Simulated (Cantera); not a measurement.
Input (Python, Cantera) and output of one run.

```python
import numpy as np
import cantera as ct

gas_names = """
    C CN CO CO2 C2 CCN CNC C2N2 C2O C3 C3O2 C4 C4N2 C5 N NCO NO NO2 NO3 N2 N2O O O2 O3 Si SiC SiC2 SiN
    SiO SiO2 Si2 Si2C Si2N Si3
""".split()
cond_names = """
    C(gr) Si(cr) Si(L) SiC(b) SiO2(Lqz) SiO2(hqz) SiO2(L) Si2N2O(s) Si3N4(a)
""".split()


# ... load() reads the species with a 1 bar reference pressure and builds the phases ...
atoms = {
    'SiC': {'Si': 1, 'C': 1},
    'CO2': {'C': 1, 'O': 2},
    'N2': {'N': 2},
}
top_T = {'C(gr)': 4500, 'SiC(b)': 3050, 'Si2N2O(s)': 2100, 'Si3N4(a)': 2400}  # K; cautious upper limits of use, not melting points


# ... equilibrate(T, P, feed) seeds the gas with the atoms and calls Mixture.equilibrate('TP', solver="vcs", rtol=1e-11, max_steps=5000) ...
results = []
feed = {'SiC': 1, 'CO2': 0.15, 'N2': 9.9}  # mol
P = 133.322  # Pa
for T in [1125, 1175, 1225, 1275, 1325, 1375, 1425]:
    mix = equilibrate(T, P, feed)
    results.append((T, P, feed, dict(zip(mix.species_names, mix.species_moles))))

top = {s: max(r[3][s] / sum(r[3][g] for g in gas_names) for r in results) for s in gas_names}
cols = sorted((s for s in top if top[s] > 1e-05), key=lambda s: -top[s])[:7]
seen = [c for c in cond_names if any(r[3].get(c, 0) > 1e-12 for r in results)]
print("log10 of partial pressures in bar; condensed amounts in mol")
print(f"{'T/K':>10s}" + "".join(f"{s[:9]:>10s}" for s in cols + seen))
for T, P, feed, n in results:
    ng = sum(n[g] for g in gas_names)
    print(f"{T:10.4g}" + "".join(f"{np.log10(max(n[s] / ng * P / 1e5, 1e-99)):10.3f}" for s in cols)
          + "".join(f"{n.get(c, 0):10.4g}" for c in seen))
```

Output:

```
log10 of partial pressures in bar; condensed amounts in mol
       T/K        N2        CO       SiO     C(gr)    SiC(b) Si2N2O(s)  Si3N4(a)
      1125    -2.875    -8.823   -13.294      1.15         0       0.3    0.1333
      1175    -2.875    -8.171   -12.140      1.15         0       0.3    0.1334
      1225    -2.875    -7.573   -11.081      1.15         0    0.2998    0.1335
      1275    -2.875    -6.811   -10.002    0.7467    0.4022    0.2989         0
      1325    -2.876    -5.765    -8.834    0.7127    0.4248    0.2876         0
      1375    -2.880    -4.792    -7.748    0.3925    0.6384    0.1807         0
      1425    -2.886    -4.482    -6.938         0    0.9003   0.04942         0
```

Equilibrium computed with Cantera from the NASA thermochemical tables; the gas is ideal and each condensed phase is pure. N2 is the only nitrogen source here; it is nearly inert below about 1500 K, so the nitride shown seldom forms there in practice. Mutual solubility and eutectic melting of coexisting phases are not modelled.
